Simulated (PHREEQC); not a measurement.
# Hard or scaling water (model solution)

Solution (25 °C): 0.32 mol SrCl2, 0.23 mol Na2SO4 and 0.71 mol NaCl per kg of water. Closed to the air; pH follows from the charge balance.

Model: ion-association model, wateq4f.dat, run in PHREEQC.

Each row changes one thing in this solution. This is a speciation only: nothing precipitates in the calculation.

```json
[
 {"case": "as made", "pH": "7.06", "ionic strength (mol/kgw)": "1.92", "Na+ (mol/kgw)": "1.10", "Sr+2 (mol/kgw)": "0.244", "SO4-2 (mol/kgw)": "0.0859", "SrSO4 (mol/kgw)": "0.0758", "SI of Mirabilite (Na2SO4:10H2O)": "-1.24", "SI of Halite (NaCl)": "-1.76"},
 {"case": "Na2SO4 from 0.23 to 0.023 mol/kgw", "pH": "6.91", "ionic strength (mol/kgw)": "1.69", "Na+ (mol/kgw)": "0.751", "Sr+2 (mol/kgw)": "0.310", "SO4-2 (mol/kgw)": "0.00829", "SrSO4 (mol/kgw)": "0.0101", "SI of Mirabilite (Na2SO4:10H2O)": "-2.55", "SI of Halite (NaCl)": "-1.93"},
 {"case": "diluted 2-fold with water", "pH": "7.07", "ionic strength (mol/kgw)": "0.982", "Na+ (mol/kgw)": "0.560", "Sr+2 (mol/kgw)": "0.123", "SO4-2 (mol/kgw)": "0.0528", "SrSO4 (mol/kgw)": "0.0371", "SI of Mirabilite (Na2SO4:10H2O)": "-1.88", "SI of Halite (NaCl)": "-2.37"},
 {"case": "0.068 mol/kgw TMAH added", "pH": "12.48", "ionic strength (mol/kgw)": "1.97", "Na+ (mol/kgw)": "1.10", "Sr+2 (mol/kgw)": "0.233", "SO4-2 (mol/kgw)": "0.0879", "SrSO4 (mol/kgw)": "0.0727", "SI of Mirabilite (Na2SO4:10H2O)": "-1.24", "SI of Halite (NaCl)": "-1.76"},
 {"case": "diluted 5-fold with water", "pH": "7.06", "ionic strength (mol/kgw)": "0.404", "Na+ (mol/kgw)": "0.227", "Sr+2 (mol/kgw)": "0.0502", "SO4-2 (mol/kgw)": "0.0256", "SrSO4 (mol/kgw)": "0.0138", "SI of Mirabilite (Na2SO4:10H2O)": "-2.75", "SI of Halite (NaCl)": "-3.12"},
 {"case": "temperature from 25 to 20 °C", "pH": "7.11", "ionic strength (mol/kgw)": "1.93", "Na+ (mol/kgw)": "1.10", "Sr+2 (mol/kgw)": "0.245", "SO4-2 (mol/kgw)": "0.0873", "SrSO4 (mol/kgw)": "0.0746", "SI of Mirabilite (Na2SO4:10H2O)": "-0.99", "SI of Halite (NaCl)": "-1.74"},
 {"case": "temperature from 25 to 10 °C", "pH": "7.21", "ionic strength (mol/kgw)": "1.94", "Na+ (mol/kgw)": "1.10", "Sr+2 (mol/kgw)": "0.248", "SO4-2 (mol/kgw)": "0.0904", "SrSO4 (mol/kgw)": "0.0720", "SI of Mirabilite (Na2SO4:10H2O)": "-0.46", "SI of Halite (NaCl)": "-1.71"}
]
```

The ionic strength passes 0.7 mol/kgw, the rough limit of the ion-association models, in as made; Na2SO4 from 0.23 to 0.023 mol/kgw; diluted 2-fold with water; 0.068 mol/kgw TMAH added; temperature from 25 to 20 °C; temperature from 25 to 10 °C. Some of these states are supersaturated (in Celestite, for instance). (CH3)4N+ isn't in the database: it is added as a free cation with an ion size of 4 Å. Away from 25 °C the constants follow the database's enthalpies or fits; those with neither stay at their 25 °C values.
